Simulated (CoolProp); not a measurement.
A single-stage vapour-compression cycle with the fluid: evaporating at 224.15 K (dew point), condensing at 290.15 K (bubble point), superheat 0 K, subcooling 5 K, compressor efficiency 0.65, no pressure losses. The same conditions are run with several fluids, on thermodynamics alone (safety and materials aside).

Values from CoolProp's reference Helmholtz-energy equation of state of each fluid (CH2F2 (R32): Tillner-Roth 1997; R143a: Lemmon and Jacobsen 2000; propane: Lemmon 2009; R13: Platzer 1990; CHF3 (R23): Penoncello 2003). The equations of Platzer and Polt are older, rougher fits.

Rank CH2F2 (R32), R143a, propane, R13, CHF3 (R23) by cooling COP, highest first.

propane (1.71), CH2F2 (R32) (1.67), R143a (1.63), CHF3 (R23) (1.34), R13 (1.28)

```
fluid        pressure ratio  discharge temperature (K)  refrigerating effect (kJ/kg)  volumetric capacity (kJ/m³)
-----------  --------------  -------------------------  ----------------------------  ---------------------------
CH2F2 (R32)            11.7                      421.1                           276                          936
R143a                  10.9                      333.2                           141                          621
propane                10.4                      338.2                           287                          518
R13                    6.83                      329.0                          63.8                         1750
CHF3 (R23)             7.75                      361.6                           114                         2430
```
